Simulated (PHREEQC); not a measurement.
30 mol of Sylvite (KCl) is brought to equilibrium with 1 kg of water holding 0.082 mol/kgw NaHCO3, at 25 °C and several pressures. No CO2 enters from the air. Solids allowed: Sylvite. Others were left out.

Base run: PHREEQC, Pitzer model, pitzer.dat. Each further column changes one thing. The table gives pH.

```
P (atm)  base  temperature from 25 to 10 °C  temperature from 25 to 60 °C
-------  ----  ----------------------------  ----------------------------
1        7.69                          7.82                          7.63
50       7.67                          7.80                          7.62
100      7.65                          7.78                          7.60
200      7.62                          7.74                          7.57
300      7.59                          7.70                          7.54
400      7.56                          7.67                          7.52
500      7.53                          7.64                          7.49
600      7.50                          7.60                          7.46
800      7.44                          7.54                          7.41
1000     7.38                          7.48                          7.36
```

In brines, pH and single-ion activities rest on the MacInnes convention. At this temperature some constants are extrapolated from 25 °C, and those without enthalpy data are left unchanged.
